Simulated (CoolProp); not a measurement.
The fluid at 291.42 K and 0.178 MPa (gas) is heated at constant pressure to 324 K. The same conditions are run with several fluids, on thermodynamics alone (safety and materials aside).

Computed with CoolProp (reference Helmholtz-energy equation of state of each fluid (vinyl chloride: Thol 2022; R1234yf: Lemmon 2022; R227EA: Lemmon 2016; R1123: Akasaka 2020; CHF3 (R23): Penoncello 2003)).

```
fluid           heat (kJ/kg)  final density (kg/m³)
--------------  ------------  ---------------------
vinyl chloride           [?]                    [?]
R1234yf                  [?]                    [?]
R227EA                  27.3                    [?]
R1123                    [?]                    [?]
CHF3 (R23)               [?]                   4.67
```

Task: Some entries are withheld; supply them.

Result: 
- vinyl chloride, heat (kJ/kg): 29.6
- vinyl chloride, final density (kg/m³): 4.23
- R1234yf, heat (kJ/kg): 30.4
- R1234yf, final density (kg/m³): 7.76
- R227EA, final density (kg/m³): 11.7
- R1123, heat (kJ/kg): 28.4
- R1123, final density (kg/m³): 5.50
- CHF3 (R23), heat (kJ/kg): 24.6
